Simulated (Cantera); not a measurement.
What does this Cantera script print?

```python
import numpy as np
import cantera as ct

gas_names = """
    C CF CF2 CF3 CF4 CH CHF3 CH2 CH2F2 CH3 CH3F CH4 C2 C2F2 C2F4 C2H C2HF C2H2,acetylene C2H2,vinylidene
    C2H3,vinyl C2H4 C2H5 C2H6 C3 C3H3,propargyl C3H4,allene C3H4,propyne C3H4,cyclo- C3H5,allyl
    C3H6,propylene C3H6,cyclo- C3H7,n-propyl C3H7,i-propyl C3H8 C4 C4H2 C4H4,1,3-cyclo- C4H6,butadiene
    C4H6,2-butyne C4H6,cyclo- C4H8,1-butene C4H8,cis2-buten C4H8,tr2-butene C4H8,isobutene C4H8,cyclo-
    C4H9,n-butyl C4H9,i-butyl C4H9,s-butyl C4H9,t-butyl C4H10,isobutane C4H10,n-butane C5 C5H6,1,3cyclo-
    C5H8,cyclo- C5H10,1-pentene C5H10,cyclo- C5H11,pentyl C5H11,t-pentyl C5H12,n-pentane C5H12,i-pentane
    CH3C(CH3)2CH3 C6H2 C6H5,phenyl C6H6 C6H10,cyclo- C6H12,1-hexene C6H12,cyclo- C6H13,n-hexyl
    C7H7,benzyl C7H8 C7H14,1-heptene C7H15,n-heptyl C7H16,n-heptane C8H8,styrene C8H10,ethylbenz
    C8H16,1-octene C8H17,n-octyl C8H18,isooctane C8H18,n-octane C9H19,n-nonyl C10H8,naphthale
    C10H21,n-decyl C12H9,o-bipheny C12H10,bipheny F F2 H HF H2 H2F2 H3F3 H4F4 H5F5 H6F6 H7F7
""".split()
cond_names = """
    C(gr) C6H6(L) C7H8(L) C8H18(L),n-octa
""".split()


def load(file, names, dense=False):
    # The tables refer to 1 bar. Condensed volumes are neglected.
    table = {s.name: s for s in ct.Species.list_from_file(file)}
    out = []
    for n in names:
        d = dict(table[n].input_data)
        d["thermo"] = dict(d["thermo"], **{"reference-pressure": 1e5})
        if dense:
            d["equation-of-state"] = {"model": "constant-volume", "density": "1e6 g/cm^3"}
        out.append(ct.Species.from_dict(d))
    return out


gas = ct.Solution(thermo="ideal-gas", species=load("nasa_gas.yaml", gas_names))
cond = {s.name: ct.Solution(thermo="fixed-stoichiometry", species=[s], name=s.name)
        for s in load("nasa_condensed.yaml", cond_names, dense=True)}
atoms = {
    'CH2F2': {'C': 1, 'H': 2, 'F': 2},
    'CH4': {'C': 1, 'H': 4},
    'H2': {'H': 2},
}
top_T = {'C(gr)': 4500}  # K; cautious upper limits of use, not melting points


def equilibrate(T, P, feed):
    n = {}
    for name, mol in feed.items():
        for a, k in atoms[name].items():
            n[a] = n.get(a, 0.0) + k * mol
    gas.TPX = T, P, n
    mass = sum(n.values()) * gas.mean_molecular_weight
    gas.equilibrate("TP")
    valid = [c for c in cond.values() if c.min_temp <= T <= top_T.get(c.name, c.max_temp)]
    mix = ct.Mixture([(gas, mass / gas.mean_molecular_weight)] + [(c, 0.0) for c in valid])
    mix.T, mix.P = T, P
    mix.equilibrate("TP", solver="vcs", rtol=1e-11, max_steps=5000)
    return mix


results = []
feed = {'CH2F2': 1, 'CH4': 0.018, 'H2': 0.18}  # mol
T = 748.15  # K
P = 27  # Pa
mix = equilibrate(T, P, feed)
results.append((T, P, feed, dict(zip(mix.species_names, mix.species_moles))))
x = sorted(zip(gas.X, gas.species_names), reverse=True)
print(f"T = {T:g} K  P = {P:g} Pa  gas = {mix.phase_moles(0):.4g} mol")
print("   x: " + "  ".join(f"{s} {v:.3e}" for v, s in x if v > 1e-06))
print("   condensed (mol): " + ("  ".join(f"{mix.phase(i).name} {mix.phase_moles(i):.4g}"
      for i in range(1, mix.n_phases) if mix.phase_moles(i) > 1e-12) or "none"))
```

Output:

```
T = 748.15 K  P = 27 Pa  gas = 2.216 mol
   x: HF 9.025e-01  H2 9.746e-02  CH4 8.475e-06
   condensed (mol): C(gr) 1.018
```

Equilibrium computed with Cantera from the NASA thermochemical tables; the gas is ideal and each condensed phase is pure.
